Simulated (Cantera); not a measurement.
Input (Python, Cantera):

```python
import numpy as np
import cantera as ct

gas = ct.Solution("gri30.yaml")
gas.TPX = 300, 120000, {'C2H6': 1, 'O2': 2.5, 'N2': 8.5}
flame = ct.FreeFlame(gas, width=0.035)
flame.set_refine_criteria(ratio=3, slope=0.08, curve=0.16)
flame.transport_model = "mixture-averaged"
flame.solve(loglevel=0, auto=True)
z, T = flame.grid, flame.T
thick = (T[-1] - T[0]) / np.gradient(T, z).max()
show = ['C2H6', 'O2', 'O', 'C2H4', 'CH3', 'NO']
print(f"laminar burning velocity  {flame.velocity[0] * 100:.3f} cm/s")
print(f"burnt temperature         {T[-1]:.1f} K")
print(f"thermal thickness         {thick * 1e3:.4f} mm")
print(f"grid points               {len(z)}")
z0 = z[flame.heat_release_rate.argmax()]
print(f"{'z/mm':>9s}{'T/K':>9s}{'u/(m/s)':>9s}" + "".join(f"{s:>11s}" for s in show))
rows = []
for k in (-3, -2, -1.5, -1, -0.5, -0.25, 0, 0.25, 0.5, 1, 2, 4, 8):
    zz = z0 + k * thick
    rows.append([k * thick, np.interp(zz, z, T), np.interp(zz, z, flame.velocity),
                 *(np.interp(zz, z, flame.X[gas.species_index(s)]) for s in show)])
    print(f"{rows[-1][0] * 1e3:9.3f}{rows[-1][1]:9.1f}{rows[-1][2]:9.3f}" + "".join(f"{x:11.3e}" for x in rows[-1][3:]))
```

Output:

```
laminar burning velocity  32.447 cm/s
burnt temperature         2121.3 K
thermal thickness         0.3854 mm
grid points               149
     z/mm      T/K  u/(m/s)       C2H6         O2          O       C2H4        CH3         NO
   -1.156    300.1    0.325  8.320e-02  2.080e-01  2.518e-15  8.700e-08  5.948e-14  3.509e-11
   -0.771    301.9    0.328  8.285e-02  2.070e-01  9.485e-14  2.931e-06  4.915e-12  7.660e-10
   -0.578    312.7    0.342  8.224e-02  2.049e-01  1.012e-12  3.035e-05  5.559e-11  6.056e-09
   -0.385    418.1    0.466  7.884e-02  1.941e-01  9.921e-11  5.690e-04  1.196e-08  1.207e-07
   -0.193    950.3    1.106  5.243e-02  1.400e-01  5.378e-07  6.024e-03  1.062e-04  4.079e-06
   -0.096   1391.2    1.670  2.147e-02  8.963e-02  2.041e-05  9.750e-03  1.729e-03  1.133e-05
    0.000   1775.8    2.183  1.399e-03  3.966e-02  1.916e-04  4.404e-03  2.973e-03  2.136e-05
    0.096   1963.6    2.424  9.198e-06  1.284e-02  3.171e-04  3.254e-04  9.825e-04  3.735e-05
    0.193   2025.0    2.495  1.510e-07  3.857e-03  2.777e-04  1.231e-05  2.470e-04  5.432e-05
    0.385   2054.7    2.523  5.748e-10  5.468e-04  1.999e-04  5.499e-08  1.758e-05  7.686e-05
    0.771   2070.9    2.538  3.261e-13  1.802e-04  1.388e-04  7.078e-10  4.012e-07  9.500e-05
    1.541   2087.1    2.555  7.262e-17  1.034e-04  8.173e-05  5.147e-12  2.913e-09  1.047e-04
    3.083   2102.5    2.572  2.695e-19  4.819e-05  3.803e-05  2.799e-14  1.660e-11  1.078e-04
```

Cantera simulation using GRI-Mech 3.0 (53 species, 325 reactions); the numbers are that mechanism's predictions, not measurements. Burning velocities carry a grid error of a few per cent, more on coarse grids.
